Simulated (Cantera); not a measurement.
A closed system holds: 1 mol CHF₃, 0.23 mol HCl, 14 mol H₂, 0.21 mol CH₄, equilibrated at 0.0133 bar.

Cantera equilibrium calculation (NASA polynomials, part measured and part estimated; ideal gas, pure solids and liquids). Candidate condensed phases: C, C₆H₆, C₇H₈, C₈H₁₈; 135 gas species. Ions and electrons are included (thermal ionisation). Equilibrium is a limit: real reactors are often held back by kinetics, nucleation or transport. All values below are at 4250 K.

Base state: H 0.869, F 0.0821, C 0.0349, Cl 0.00669, HF 0.00534, H₂ 0.00175, C₂ 0.000146, CF 0.000120 (mole fractions); condensed: gas only.

### Question
What changes in the equilibrium state with this change: pressure from 0.0133 bar to 0.000220 bar?

### Answer
```
species    before    after
-------  --------  -------
H           0.869    0.871
F          0.0821   0.0868
C          0.0349   0.0350
HF        0.00534  9.35e-5
HCl       2.08e-5  3.43e-7
H₂        0.00175  2.90e-5
CH        1.78e-5  2.96e-7
C₂       0.000146  2.43e-6
CF       0.000120  2.09e-6
```
